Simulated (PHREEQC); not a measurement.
Part of a PHREEQC output (ion-association model, wateq4f.dat) (species under 1e-09 mol/kgw left out):

```
Initial solution 1.

-----------------------------Solution composition------------------------------

	Elements           Molality       Moles

	C(4)              1.267e-05   1.267e-05  Equilibrium with CO2(g)
	Na                1.400e-02   1.400e-02
	S(6)              1.400e-02   1.400e-02

----------------------------Description of solution----------------------------

                                       pH  =   2.070      Charge balance
                                       pe  =   4.000
                        Activity of water  =   0.999
                 Ionic strength (mol/kgw)  =   3.289e-02
                       Mass of water (kg)  =   1.000e+00
                 Total alkalinity (eq/kg)  =  -1.400e-02
                       Total CO2 (mol/kg)  =   1.267e-05
                       Temperature (°C)  =  19.00
                  Electrical balance (eq)  =  -6.939e-18
 Percent error, 100*(Cat-|An|)/(Cat+|An|)  =  -0.00
                               Iterations  =  17
                                  Total H  = 1.110264e+02
                                  Total O  = 5.556224e+01

----------------------------Distribution of species----------------------------

                                               Log       Log       Log    mole V
   Species          Molality    Activity  Molality  Activity     Gamma  cm³/mol

   H+              9.770e-03   8.515e-03    -2.010    -2.070    -0.060      0.00
   H2O             5.551e+01   9.994e-01     1.744    -0.000     0.000     18.04
C(4)          1.267e-05
   CO2             1.267e-05   1.276e-05    -4.897    -4.894     0.003     (0)
Na            1.400e-02
   Na+             1.368e-02   1.160e-02    -1.864    -1.936    -0.072     (0)
   NaSO4-          3.225e-04   2.749e-04    -3.491    -3.561    -0.069     (0)
S(6)          1.400e-02
   SO4-2           9.447e-03   4.915e-03    -2.025    -2.308    -0.284     (0)
   HSO4-           4.230e-03   3.582e-03    -2.374    -2.446    -0.072     (0)
   NaSO4-          3.225e-04   2.749e-04    -3.491    -3.561    -0.069     (0)

------------------------------Saturation indices-------------------------------

  Phase               SI** log IAP   log K(292 K,   1 atm)

  CO2(g)           -3.50     -4.89   -1.39  CO2
  H2(g)           -12.14    -15.26   -3.12  H2
  H2O(g)           -1.67     -0.00    1.67  H2O
  Mirabilite       -4.78     -6.18   -1.40  Na2SO4:10H2O
  Nahcolite       -10.54    -11.15   -0.60  NaHCO3
  Natron          -19.85    -21.40   -1.55  Na2CO3:10H2O
  O2(g)           -60.98    -63.83   -2.85  O2
  Thenardite       -6.01     -6.18   -0.17  Na2SO4
  Thermonatrite   -21.57    -21.40    0.17  Na2CO3:H2O
  Trona           -32.03    -32.55   -0.52  NaHCO3:Na2CO3:2H2O

**For a gas, SI = log10(fugacity). Fugacity = pressure * phi / 1 atm.
  For ideal gases, phi = 1.
```

### Question
What share of the Na does its main species hold, and what mean charge does dissolved Na carry?

### Answer
Na+ holds 98 % of the Na; over all its species the charge per Na is 0.95.

Precipitation was switched off in this run. Species that the database lacks are ignored. Rows of some solids may be left out of the saturation table. The pe isn't typed and stays at its default of 4, so the indices of metals, sulfur and redox gases mean little.
